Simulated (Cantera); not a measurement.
Source: NASA polynomial tables (part measured, part estimated), evaluated in Cantera. Values are per mole of reaction as written; species without (g) are pure solids or liquids, kept so even where they would boil at 1 bar.

3 Hg(g) + 2 NO₂(g) → N₂O(g) + 3 HgO, with ΔH° = -443.2 kJ and ΔS° = -574.2 J/K at 300 K.

How far is the shortcut ΔG° ≈ ΔH°(300 K) − T·ΔS°(300 K) from the full temperature-dependent value at 775, 800, 825, 850, 875, 900, 925, 950, 975, 1000 K?


```csv
T (K),shortcut (kJ),full (kJ),difference (kJ),difference in log10 K
775,1.8,-10.1,11.8,-0.80
800,16.1,3.1,13.0,-0.85
825,30.5,16.2,14.3,-0.90
850,44.8,29.3,15.6,-0.96
875,59.2,42.3,16.9,-1.01
900,73.6,55.3,18.3,-1.06
925,87.9,68.2,19.7,-1.11
950,102.3,81.1,21.2,-1.16
975,116.6,93.9,22.7,-1.22
1000,131.0,106.7,24.2,-1.27
```
The shortcut ignores the heat-capacity change of the reaction.
